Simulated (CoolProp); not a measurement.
R1123 at 293.15 K and 1.35 MPa is compressed adiabatically to 2.5 MPa with isentropic efficiency 0.85. Each further row changes one setting.

Model: reference Helmholtz-energy equation of state, Akasaka 2020, in CoolProp.

```json
[
 {"case": "as stated", "work (kJ/kg)": "17.7", "final temperature (K)": "325.4", "final density (kg/m³)": "101"},
 {"case": "efficiency 1", "work (kJ/kg)": "___", "final temperature (K)": "323.2", "final density (kg/m³)": "___"},
 {"case": "efficiency 0.65", "work (kJ/kg)": "23.1", "final temperature (K)": "329.9", "final density (kg/m³)": "___"}
]
```

Problem. Some entries are withheld; supply them.

Solution. 
- efficiency 1, work (kJ/kg): 15.0
- efficiency 1, final density (kg/m³): 102
- efficiency 0.65, final density (kg/m³): 97.2
